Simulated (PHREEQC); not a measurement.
PHREEQC input (ion-association model, wateq4f.dat):

```
SOLUTION 1
  temp 80
  units mol/kgw
  pH 7 charge
  Cl 0.14
  S(6) 0.07217
  Al 0.048
  Ni 0.00017
END
```

Output:

```
Initial solution 1.

-----------------------------Solution composition------------------------------

	Elements           Molality       Moles

	Al                4.800e-02   4.800e-02
	Cl                1.400e-01   1.400e-01
	Ni                1.700e-04   1.700e-04
	S(6)              7.217e-02   7.217e-02

----------------------------Description of solution----------------------------

                                       pH  =   1.138      Charge balance
                                       pe  =   4.000
                        Activity of water  =   0.994
                 Ionic strength (mol/kgw)  =   2.770e-01
                       Mass of water (kg)  =   1.000e+00
                 Total alkalinity (eq/kg)  =  -1.400e-01
                       Temperature (°C)  =  80.00
                  Electrical balance (eq)  =  -1.691e-10
 Percent error, 100*(Cat-|An|)/(Cat+|An|)  =  -0.00
                               Iterations  =  12
                                  Total H  = 1.111525e+02
                                  Total O  = 5.579493e+01

----------------------------Distribution of species----------------------------

                                               Log       Log       Log    mole V
   Species          Molality    Activity  Molality  Activity     Gamma  cm³/mol

   H+              9.487e-02   7.271e-02    -1.023    -1.138    -0.116      0.00
   OH-             5.118e-12   3.341e-12   -11.291   -11.476    -0.185     (0)
   H2O             5.551e+01   9.944e-01     1.744    -0.002     0.000     18.54
Al            4.800e-02
   Al+3            2.564e-02   2.339e-03    -1.591    -2.631    -1.040     (0)
   AlSO4+          2.068e-02   1.408e-02    -1.684    -1.851    -0.167     (0)
   Al(SO4)2-       8.457e-04   5.759e-04    -3.073    -3.240    -0.167     (0)
   AlHSO4+2        8.074e-04   2.038e-04    -3.093    -3.691    -0.598     (0)
   AlOH+2          3.246e-05   7.913e-06    -4.489    -5.102    -0.613     (0)
   Al(OH)2+        3.956e-08   2.780e-08    -7.403    -7.556    -0.153     (0)
   Al(OH)3         8.502e-13   9.062e-13   -12.070   -12.043     0.028     (0)
   Al(OH)4-        1.432e-16   9.748e-17   -15.844   -16.011    -0.167     (0)
Cl            1.400e-01
   Cl-             1.400e-01   9.226e-02    -0.854    -1.035    -0.181     (0)
   NiCl+           1.196e-05   8.479e-06    -4.922    -5.072    -0.149     (0)
   NiCl2           2.665e-06   2.840e-06    -5.574    -5.547     0.028     (0)
H(0)          4.423e-14
   H2              2.212e-14   2.357e-14   -13.655   -13.628     0.028     (0)
Ni            1.700e-04
   Ni+2            1.450e-04   3.659e-05    -3.839    -4.437    -0.598     (0)
   NiCl+           1.196e-05   8.479e-06    -4.922    -5.072    -0.149     (0)
   NiSO4           1.040e-05   1.109e-05    -4.983    -4.955     0.028     (0)
   NiCl2           2.665e-06   2.840e-06    -5.574    -5.547     0.028     (0)
   Ni(SO4)2-2      1.650e-09   4.164e-10    -8.783    -9.380    -0.598     (0)
   NiOH+           2.550e-12   1.807e-12   -11.593   -11.743    -0.149     (0)
   Ni(OH)2         6.419e-22   6.842e-22   -21.193   -21.165     0.028     (0)
   Ni(OH)3-        1.320e-31   9.357e-32   -30.879   -31.029    -0.149     (0)
O(0)          0.000e+00
   O2              0.000e+00   0.000e+00   -50.172   -50.144     0.028     (0)
S(6)          7.217e-02
   HSO4-           4.435e-02   3.020e-02    -1.353    -1.520    -0.167     (0)
   AlSO4+          2.068e-02   1.408e-02    -1.684    -1.851    -0.167     (0)
   SO4-2           4.627e-03   1.043e-03    -2.335    -2.982    -0.647     (0)
   Al(SO4)2-       8.457e-04   5.759e-04    -3.073    -3.240    -0.167     (0)
   AlHSO4+2        8.074e-04   2.038e-04    -3.093    -3.691    -0.598     (0)
   NiSO4           1.040e-05   1.109e-05    -4.983    -4.955     0.028     (0)
   Ni(SO4)2-2      1.650e-09   4.164e-10    -8.783    -9.380    -0.598     (0)

------------------------------Saturation indices-------------------------------

  Phase               SI** log IAP   log K(353 K,   1 atm)

  Al(OH)3(a)       -7.00      0.78    7.77  Al(OH)3
  Basaluminite    -24.85     -2.15   22.70  Al4(OH)10SO4
  Boehmite         -4.59      0.78    5.37  AlOOH
  Bunsenite       -11.88     -2.16    9.72  NiO
  Diaspore         -3.28      0.78    4.06  AlOOH
  Gibbsite         -4.73      0.78    5.51  Al(OH)3
  H2(g)           -10.28    -13.63   -3.35  H2
  H2O(g)           -0.31     -0.00    0.31  H2O
  Jurbanite        -1.25     -4.48   -3.23  AlOHSO4
  Morenosite       -5.41     -7.44   -2.02  NiSO4:7H2O
  Ni(OH)2         -16.44     -2.16   14.28  Ni(OH)2
  Ni4(OH)6SO4     -45.91    -13.91   32.00  Ni4(OH)6SO4
  O2(g)           -47.04    -50.14   -3.11  O2
  Retgersite       -5.52     -7.43   -1.91  NiSO4:6H2O

**For a gas, SI = log10(fugacity). Fugacity = pressure * phi / 1 atm.
  For ideal gases, phi = 1.
```

This is a speciation only: nothing precipitates in the calculation. Constants without temperature data keep their 25 °C values here. Rows of some solids may be left out of the saturation table. The pe isn't typed and stays at its default of 4, so the indices of metals, sulfur and redox gases mean little. Solids whose constants lack an enthalpy keep their 25 °C log K in the table.
